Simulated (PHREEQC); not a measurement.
PHREEQC input (ion-association model, phreeqc.dat):

```
SOLUTION 1
  temp 20
  units mmol/kgw
  pH 7 charge
  F 1.7
  Li 1.7
END
```

Output (species under 1e-12 mol/kgw left out):

```
Initial solution 1.

-----------------------------Solution composition------------------------------

	Elements           Molality       Moles

	F                 1.700e-03   1.700e-03
	Li                1.700e-03   1.700e-03

----------------------------Description of solution----------------------------

                                       pH  =   7.331      Charge balance
                                       pe  =   4.000
    Specific Conductance (µS/cm,  20°C)  = 136
                        Density (g/cm³)  =   0.99825
                               Volume (L)  =   1.00180
                        Activity of water  =   1.000
                 Ionic strength (mol/kgw)  =   1.700e-03
                       Mass of water (kg)  =   1.000e+00
                 Total alkalinity (eq/kg)  =  -2.033e-16
                       Temperature (°C)  =  20.00
                  Electrical balance (eq)  =  -4.628e-14
 Percent error, 100*(Cat-|An|)/(Cat+|An|)  =  -0.00
                               Iterations  =   3
                                  Total H  = 1.110124e+02
                                  Total O  = 5.550622e+01

----------------------------Distribution of species----------------------------

                                               Log       Log       Log    mole V
   Species          Molality    Activity  Molality  Activity     Gamma  cm³/mol

   OH-             1.534e-07   1.465e-07    -6.814    -6.834    -0.020     -4.32
   H+              4.875e-08   4.671e-08    -7.312    -7.331    -0.019      0.00
   H2O             5.551e+01   9.999e-01     1.744    -0.000     0.000     18.05
F             1.700e-03
   F-              1.700e-03   1.624e-03    -2.770    -2.789    -0.020     -1.38
   HF              1.040e-07   1.041e-07    -6.983    -6.983     0.000     12.26
   HF2-            6.506e-10   6.217e-10    -9.187    -9.206    -0.020     21.82
Li            1.700e-03
   Li+             1.700e-03   1.626e-03    -2.770    -2.789    -0.019     -1.26

------------------------------Saturation indices-------------------------------

  Phase               SI** log IAP   log K(293 K,   1 atm)

  H2(g)           -22.70    -25.79   -3.09  H2
  H2O(g)           -1.63     -0.00    1.63  H2O
  O2(g)           -39.59    -42.44   -2.85  O2

**For a gas, SI = log10(fugacity). Fugacity = pressure * phi / 1 atm.
  For ideal gases, phi = 1.
```

No solid was allowed to form. Rows of some solids may be left out of the saturation table. The pe isn't typed and stays at its default of 4, so the indices of metals, sulfur and redox gases mean little.
